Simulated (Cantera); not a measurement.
Input (Python, Cantera):

```python
import numpy as np
import cantera as ct

gas = ct.Solution("gri30.yaml")
gas.TPX = 723, 170000, {'CH4': 1, 'C2H6': 0.14, 'O2': 2.71, 'N2': 10.2}
flame = ct.FreeFlame(gas, width=0.028)
flame.set_refine_criteria(ratio=3, slope=0.08, curve=0.16)
flame.transport_model = "mixture-averaged"
flame.solve(loglevel=0, auto=True)
z, T = flame.grid, flame.T
thick = (T[-1] - T[0]) / np.gradient(T, z).max()
show = ['CH4', 'C2H6', 'O2', 'H2O2', 'H2O', 'CH2O']
print(f"laminar burning velocity  {flame.velocity[0] * 100:.3f} cm/s")
print(f"burnt temperature         {T[-1]:.1f} K")
print(f"thermal thickness         {thick * 1e3:.4f} mm")
print(f"grid points               {len(z)}")
z0 = z[flame.heat_release_rate.argmax()]
print(f"{'z/mm':>9s}{'T/K':>9s}{'u/(m/s)':>9s}" + "".join(f"{s:>11s}" for s in show))
rows = []
for k in (-3, -2, -1.5, -1, -0.5, -0.25, 0, 0.25, 0.5, 1, 2, 4, 8):
    zz = z0 + k * thick
    rows.append([k * thick, np.interp(zz, z, T), np.interp(zz, z, flame.velocity),
                 *(np.interp(zz, z, flame.X[gas.species_index(s)]) for s in show)])
    print(f"{rows[-1][0] * 1e3:9.3f}{rows[-1][1]:9.1f}{rows[-1][2]:9.3f}" + "".join(f"{x:11.3e}" for x in rows[-1][3:]))
```

It prints:

```
laminar burning velocity  164.330 cm/s
burnt temperature         2411.6 K
thermal thickness         0.1928 mm
grid points               147
     z/mm      T/K  u/(m/s)        CH4       C2H6         O2       H2O2        H2O       CH2O
   -0.578    723.2    1.645  7.109e-02  9.956e-03  1.927e-01  2.676e-08  5.238e-05  2.541e-07
   -0.386    725.4    1.653  7.081e-02  9.935e-03  1.922e-01  3.789e-07  5.299e-04  4.752e-06
   -0.289    732.4    1.672  7.022e-02  9.896e-03  1.913e-01  1.531e-06  1.813e-03  2.286e-05
   -0.193    775.3    1.779  6.747e-02  9.670e-03  1.874e-01  7.997e-06  8.229e-03  1.641e-04
   -0.096   1083.2    2.522  5.066e-02  7.199e-03  1.601e-01  2.834e-05  4.386e-02  1.139e-03
   -0.048   1460.5    3.442  2.929e-02  3.055e-03  1.219e-01  1.499e-05  8.346e-02  1.441e-03
    0.000   1832.6    4.360  7.579e-03  1.856e-04  7.596e-02  1.887e-06  1.232e-01  7.931e-04
    0.048   1993.3    4.745  6.367e-04  7.008e-07  4.843e-02  5.507e-07  1.412e-01  1.346e-04
    0.096   2044.0    4.848  2.709e-05  7.030e-10  3.830e-02  4.086e-07  1.450e-01  7.336e-06
    0.193   2104.3    4.961  9.093e-08  1.782e-14  3.249e-02  3.457e-07  1.461e-01  2.803e-08
    0.386   2182.1    5.114  7.596e-12  1.778e-20  2.886e-02  2.731e-07  1.491e-01  1.300e-10
    0.771   2266.6    5.284  1.271e-16  5.558e-28  2.581e-02  2.138e-07  1.543e-01  8.349e-11
    1.542   2339.9    5.428  5.535e-17  2.151e-29  2.300e-02  1.810e-07  1.591e-01  5.046e-11
```

Model: GRI-Mech 3.0 (53 species, 325 reactions), integrated in Cantera. Burning velocities carry a grid error of a few per cent, more on coarse grids.
